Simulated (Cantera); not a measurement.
Source: NASA polynomial tables (part measured, part estimated), evaluated in Cantera. Values are per mole of reaction as written; species without (g) are pure solids or liquids, kept so even where they would boil at 1 bar. VO: taken at fixed stoichiometry.

V + 2 N2O(g) + 12 H(g) → VO2(g) + 4 NH3(g)

```csv
T (K),ΔH° (kJ),ΔS° (J/K),ΔG° (kJ),log10 K
1775,[?],[?],[?],[?]
1800,-3362.0,-1034.9,-1499.2,43.50
1825,[?],[?],[?],[?]
1850,-3365.6,-1036.8,-1447.4,40.87
1875,-3367.3,-1037.8,-1421.5,39.60
1900,[?],[?],[?],[?]
1925,-3370.7,-1039.6,-1369.5,37.16
```

### Question
Some entries are withheld; supply them.

### Answer

- 1775, ΔH° (kJ): -3360.2
- 1775, ΔS° (J/K): -1033.9
- 1775, ΔG° (kJ): -1525.0
- 1775, log10 K: 44.88
- 1825, ΔH° (kJ): -3363.8
- 1825, ΔS° (J/K): -1035.9
- 1825, ΔG° (kJ): -1473.3
- 1825, log10 K: 42.17
- 1900, ΔH° (kJ): -3369.0
- 1900, ΔS° (J/K): -1038.7
- 1900, ΔG° (kJ): -1395.5
- 1900, log10 K: 38.36
